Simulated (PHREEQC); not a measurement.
Predominance of Mn at 25 °C: total Mn 5e-06 mol/kgw, in an inert sodium salt; pH is set by adding NaOH or an inert acid, and the ionic strength runs from 0.010 to 0.15 mol/kgw over the map. No CO2 enters from the air. The second axis is pe, inside the stability field of water, with full redox equilibrium. Solids allowed: Pyrochroite, Pyrolusite, Manganite, Hausmannite, Bixbyite. Others were left out.  Each point names the form that holds most of the Mn.

The numbers come from PHREEQC with the ion-association model, wateq4f.dat.

**Question.** At pe = -6, how does the predominant form change with pH (grid from 8 to 13, step 1)?

**Answer.** Mn+2 at pH 8 to 10; Pyrochroite (solid) at pH 11 to 13.

**Question.** At pe = 13, how does the predominant form change with pH (grid from 1 to 7, step 1)?

**Answer.** Mn+2 at pH 1 to 5; Pyrolusite (solid) at pH 6 to 7.

Phases and species missing from the database can't appear, and slow reactions may keep a real system off this map.
